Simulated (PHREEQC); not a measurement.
PHREEQC input (Pitzer model, pitzer.dat):

```
SOLUTION 1
  temp 25
  units mol/kgw
  pH 7 charge
  Br 2.6
  Li 2.6
  Cl 0.146
  Ba 0.073
  Si 2e-05
END
```

Output:

```
Initial solution 1.

-----------------------------Solution composition------------------------------

	Elements           Molality       Moles

	Ba                7.300e-02   7.300e-02
	Br                2.600e+00   2.600e+00
	Cl                1.460e-01   1.460e-01
	Li                2.600e+00   2.600e+00
	Si                2.000e-05   2.000e-05

----------------------------Description of solution----------------------------

                                       pH  =   6.299      Charge balance
                                       pe  =   4.000
    Specific Conductance (µS/cm,  25°C)  = 147235
                        Density (g/cm³)  =   1.15757
                               Volume (L)  =   1.07207
                        Activity of water  =   0.880
                 Ionic strength (mol/kgw)  =   2.819e+00
                       Mass of water (kg)  =   1.000e+00
                 Total alkalinity (eq/kg)  =   3.499e-16
                       Temperature (°C)  =  25.00
                  Electrical balance (eq)  =  -4.401e-15
 Percent error, 100*(Cat-|An|)/(Cat+|An|)  =  -0.00
                               Iterations  =  13
                         Gamma iterations  =   6
                      Osmotic coefficient  =   1.31319
                         Density of water  =   0.99704
                                  Total H  = 1.110125e+02
                                  Total O  = 5.550630e+01

----------------------------Distribution of species----------------------------

                                                    MacInnes  MacInnes
                                MacInnes       Log       Log       Log    mole V
   Species          Molality    Activity  Molality  Activity     Gamma  cm³/mol

   H+              1.716e-07   5.028e-07    -6.766    -6.299     0.467      0.00
   OH-             1.062e-07   1.771e-08    -6.974    -7.752    -0.778      0.52
   H2O             5.551e+01   8.797e-01     1.744    -0.056     0.000     18.07
Ba            7.300e-02
   Ba+2            7.300e-02   5.740e-02    -1.137    -1.241    -0.104     -8.86
Br            2.600e+00
   Br-             2.600e+00   1.652e+00     0.415     0.218    -0.197     25.86
Cl            1.460e-01
   Cl-             1.460e-01   8.314e-02    -0.836    -1.080    -0.245     19.51
Li            2.600e+00
   Li+             2.600e+00   6.130e+00     0.415     0.787     0.372     -0.12
Si            2.000e-05
   H4SiO4          1.993e-05   4.162e-05    -4.700    -4.381     0.320     52.08
   H3SiO4-         6.535e-08   1.221e-08    -7.185    -7.913    -0.729     29.53
   H2SiO4-2        5.907e-13   1.651e-15   -12.229   -14.782    -2.553     (0)

------------------------------Saturation indices-------------------------------

  Phase               SI** log IAP   log K(298 K,   1 atm)

  Chalcedony       -0.72     -4.27   -3.55  SiO2
  H2O(g)           -1.56     -0.06    1.50  H2O
  Quartz           -0.29     -4.27   -3.98  SiO2
  SiO2(a)          -1.61     -4.27   -2.66  SiO2

**For a gas, SI = log10(fugacity). Fugacity = pressure * phi / 1 atm.
  For ideal gases, phi = 1.
```

This is a speciation only: nothing precipitates in the calculation. Species that the database lacks are ignored. In brines, pH and single-ion activities rest on the MacInnes convention. Rows of some solids may be left out of the saturation table. The pe isn't typed and stays at its default of 4, so the indices of metals, sulfur and redox gases mean little.
